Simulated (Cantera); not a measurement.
An isothermal, constant-pressure homogeneous reactor starts with CH4 : CO2 : H2 : N2 = 1 : 1.7 : 0.88 : 0.0085 (molar parts), at 1375 K and 0.850 bar.

Model: GRI-Mech 3.0 (53 species, 325 reactions), integrated in Cantera.

One state of this run: x CH4 = 0.172; x CO2 = 0.252; x H2 = 0.164; x CH3 = 1.95e-5; x CH2O = 4.11e-7; x HO2 = <1e-12; x C2H4 = 0.00601. x: mole fraction; the columns are a selection and need not sum to one.

### Question
Which value of t (s) does it belong to?
A. 0.618
B. 7.86
C. 0.000300
D. 0.0486

### Answer
B, 7.86
